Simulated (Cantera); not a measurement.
Thermodynamics of titanium nitride, carbide and oxide coatings, feed Ti + NH₃

Charge: 1 mol Ti, 42 mol NH₃, held at 1650 °C and 0.0100 bar.

Equilibrium computed with Cantera from the NASA thermochemical tables; the gas is ideal and each condensed phase is pure. Candidate condensed phases: Ti, TiN; 10 gas species. TiN: taken at fixed stoichiometry. Rates play no part.

The x(H₂) is 0.747, the x(N₂) is 0.245 and the x(H) is 0.00814. The n(TiN(s)) comes out as 1.000 mol and the gas amount is 83.84 mol. The log10 activity of Ti(β) (absent) is -2.95.
